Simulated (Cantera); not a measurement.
A perfectly stirred reactor is fed with CH₄ : O₂ : N₂ = 1 : 2.3 : 8.64 (molar parts), at 750 Torr; it is adiabatic with a 775 K inlet, and is followed from long to short residence time, starting on the burning branch (τ in s: 0.025, 0.0097, 0.0038, 0.0015, 0.00057, 0.00022, 8.7e-05, 3.4e-05, 1.3e-05).

Cantera simulation using GRI-Mech 3.0 (53 species, 325 reactions); the numbers are that mechanism's predictions, not measurements.

Task: What does this change do: O2 2.3 to 2.9 parts?

Result: 
```tsv
quantity	before	after
blow-out, bracketed by the residence times tried	burning at 34.0 µs, out at 13.0 µs	burning at 34.0 µs, out at 13.0 µs
x(CH₄) at τ = 25.0 ms	4.97e-6	4.55e-6
x(O₂) at τ = 25.0 ms	0.0277	0.0704
x(NO) at τ = 25.0 ms	0.00233	0.00254
x(H₂O₂) at τ = 25.0 ms	1.34e-7	1.88e-7
x(CH₂CO) at τ = 25.0 ms	5.82e-10	2.12e-10
x(CH₄) at τ = 0.570 ms	0.000104	9.76e-5
x(O₂) at τ = 0.570 ms	0.0362	0.0751
x(NO) at τ = 0.570 ms	0.000155	0.000122
x(H₂O₂) at τ = 0.570 ms	1.98e-7	2.30e-7
x(CH₂CO) at τ = 0.570 ms	3.54e-8	2.06e-8
```

Task: What does this change do: O2 2.3 to 1.7 parts?

Result: 
| quantity | before | after |
|---|---|---|
| blow-out, bracketed by the residence times tried | burning at 34.0 µs, out at 13.0 µs | burning at 87.0 µs, out at 34.0 µs |
| x(CH₄) at τ = 25.0 ms | 4.97e-6 | 1.44e-5 |
| x(O₂) at τ = 25.0 ms | 0.0277 | 0.000886 |
| x(NO) at τ = 25.0 ms | 0.00233 | 0.000438 |
| x(H₂O₂) at τ = 25.0 ms | 1.34e-7 | 2.81e-8 |
| x(CH₂CO) at τ = 25.0 ms | 5.82e-10 | 1.43e-8 |
| x(CH₄) at τ = 0.570 ms | 0.000104 | 0.000187 |
| x(O₂) at τ = 0.570 ms | 0.0362 | 0.00596 |
| x(NO) at τ = 0.570 ms | 0.000155 | 0.000214 |
| x(H₂O₂) at τ = 0.570 ms | 1.98e-7 | 1.16e-7 |
| x(CH₂CO) at τ = 0.570 ms | 3.54e-8 | 1.79e-7 |
